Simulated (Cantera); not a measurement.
Charge: 1 mol C, 0.16 mol H₂O, 0.88 mol H₂, 0.026 mol NH₃, equilibrated at 2602 °C.

Method: chemical equilibrium by Gibbs-energy minimisation in Cantera with the NASA 1993 tables (ideal gas, pure condensed phases). Candidate condensed phases: C, C₆H₆, C₇H₈, C₈H₁₈, H₂O; 136 gas species. Equilibrium is a limit: real reactors are often held back by kinetics, nucleation or transport.

At 0.540 Torr, list the 4 most abundant gas species with their mole fractions, and the condensed phases.

H 0.766, C₃ 0.0904, CO 0.0630, H₂ 0.0377. Condensed: gas only.
